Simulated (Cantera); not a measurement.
An isothermal, constant-pressure homogeneous reactor starts with 21.3 % CH4, 78.7 % CO2, at 1823 K and 13.0 bar.

Model: GRI-Mech 3.0 (53 species, 325 reactions), integrated in Cantera. The pressure lies above the range GRI-Mech 3.0 was tuned for (to about 10 atm).

One state of this run: x CH4 = 9.80e-8; x CO2 = 0.214; x OH = 4.79e-6; x H2O2 = 2.12e-11; x CO = 0.487; x C2H = <1e-12; x CH2O = 2.88e-7. x: mole fraction; the columns are a selection and need not sum to one.

Q: Which value of t (s) does it belong to?
A) 0.921
B) 0.00195
C) 0.118
D) 0.0152

A: A, 0.921
